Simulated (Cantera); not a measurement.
A closed system holds: 1 mol TiCl4, 0.34 mol O2, 71 mol N2, at 698 K and 1330 Pa.

Equilibrium computed with Cantera from the NASA thermochemical tables; the gas is ideal and each condensed phase is pure. Candidate condensed phases: Ti, TiCl2, TiCl3, TiCl4, TiN, TiO, TiO2, Ti2O3, Ti3O5, Ti4O7; 21 gas species. Condensed phases not in the tables: TiOCl. Kinetics and transport are ignored.

Base state: N2 0.981, Cl2 0.00940, TiCl4 0.00912 (mole fractions); condensed: TiO2(rutile).

Q: What changes in the equilibrium state with this change: O2 from 0.34 to 0.074 mol?

A: 
```csv
species,before,after
N2,0.981,0.985
TiCl4,0.00912,0.0128
Cl2,0.00940,0.00205
"TiO2(rutile), mol",0.340,0.0740
```
